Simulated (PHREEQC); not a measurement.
A solution holds 0.097 mol/kgw MnSO4, 0.41 mol/kgw CaCl2, 0.00042 mol/kgw NaF and 0.0029 mol/kgw Na2SO4, at 25 °C. Closed to the air; pH follows from the charge balance.

Computed with PHREEQC (ion-association model, wateq4f.dat).

Task: Give the saturation index SI = log(IAP/K) of Halite (NaCl), Pyrochroite (Mn(OH)2), Gypsum (CaSO4:2H2O), Fluorite (CaF2), before anything precipitates. Which could form?

Result: Halite -4.27; Pyrochroite -4.41; Gypsum +1.17; Fluorite +1.81. Supersaturated: Gypsum, Fluorite. (pH 6.39.)

The ionic strength is past about 0.7 mol/kgw, beyond the range of this activity model, so the values are rough.
